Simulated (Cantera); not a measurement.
A freely propagating, adiabatic, planar premixed flame of C₂H₄ : O₂ : N₂ = 1 : 3.61 : 13.6 (molar parts), equivalence ratio 0.83, unburnt at 648 K and 6080 Torr; mixture-averaged transport, grid criteria slope 0.08 and curve 0.16, no radiation.

Detailed kinetics in Cantera: GRI-Mech 3.0 (53 species, 325 reactions). GRI-Mech 3.0 was tuned for natural gas; its chemistry of ethylene as a main component is partial and can be far from experiment. Burning velocities carry a grid error of a few per cent, more on coarse grids.

### Question
What does this change do: inlet temperature 648 to 398 K?

### Answer
```csv
quantity,before,after
laminar burning velocity,161 cm/s,59.5 cm/s
thermal thickness,0.0402 mm,0.0496 mm
peak x(CH₂CO),0.00323,0.00264
peak x(HCN),1.25e-6,7.34e-7
peak x(CH₄),0.000979,0.000798
peak x(CH₂O),0.00174,0.00148
```

### Question
What does this change do: inlet temperature 648 to 700 K?

### Answer
| quantity | before | after |
|---|---|---|
| laminar burning velocity | 161 cm/s | 193 cm/s |
| thermal thickness | 0.0402 mm | 0.0389 mm |
| peak x(CH₂CO) | 0.00323 | 0.00338 |
| peak x(HCN) | 1.25e-6 | 1.38e-6 |
| peak x(CH₄) | 0.000979 | 0.00101 |
| peak x(CH₂O) | 0.00174 | 0.00179 |
